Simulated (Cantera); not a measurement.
An adiabatic, constant-pressure homogeneous reactor starts with C2H4 : O2 : N2 = 1 : 3.57 : 25 (molar parts), equivalence ratio 0.84, at 1075 K and 3750 Torr. Integrator tolerance rtol = 1e-08.

Model: GRI-Mech 3.0 (53 species, 325 reactions), integrated in Cantera. GRI-Mech 3.0 was tuned for natural gas; its chemistry of ethylene as a main component is partial and can be far from experiment.

What does this change do: initial temperature 1075 to 1650 K?


```
quantity                                                              before                                    after
---------------------------------  -----------------------------------------  ---------------------------------------
time of steepest temperature rise                                    34.0 ms                                  6.94 µs
temperature at 8.00 s                                                 2232 K                                   2633 K
equilibrium temperature                                               2232 K                                   2633 K
x(C2H4) at 8.00 s                      <1e-12 (gas-phase equilibrium <1e-12)    <1e-12 (gas-phase equilibrium <1e-12)
x(O2) at 8.00 s                        0.0177 (gas-phase equilibrium 0.0177)    0.0197 (gas-phase equilibrium 0.0197)
x(H2) at 8.00 s                    0.000311 (gas-phase equilibrium 0.000311)  0.00215 (gas-phase equilibrium 0.00215)
x(CO2) at 8.00 s                       0.0659 (gas-phase equilibrium 0.0659)    0.0544 (gas-phase equilibrium 0.0544)
x(CH4) at 8.00 s                       <1e-12 (gas-phase equilibrium <1e-12)    <1e-12 (gas-phase equilibrium <1e-12)
```
